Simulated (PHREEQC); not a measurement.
0.45 g of hydrous ferric oxide (600 m²/g; 0.2 weak and 0.005 strong sites per Fe, Dzombak-Morel constants, diffuse double layer) in 1 kg of water with 0.1 mol/kgw of an inert sodium salt and 7.8e-06 mol/kgw PbCl2 and 0.00054 mol/kgw NaF, at 25 °C; the pH is set by adding NaOH or the inert anion's acid. Oxygen alone is held at its pressure in air (log pO2 = -0.68). No CO2 enters from the air. No solid was allowed to form.

Equilibrium calculation in PHREEQC: ion-association model, wateq4f.dat.

```tsv
pH	Pb sorbed (%)	F sorbed (%)	surface charge σ (C/m²)
4	61.9	62.8	0.220
4.67	96.4	57.9	0.181
6	100.0	33.1	0.088
6.67	100.0	19.0	0.054
7.33	100.0	8.5	0.027
8.67	100.0	0.8	-0.020
9.33	100.0	0.3	-0.050
10	100.0	0.1	-0.093
11.33	100.0	0.0	-0.227
12	100.0	0.0	-0.303
```
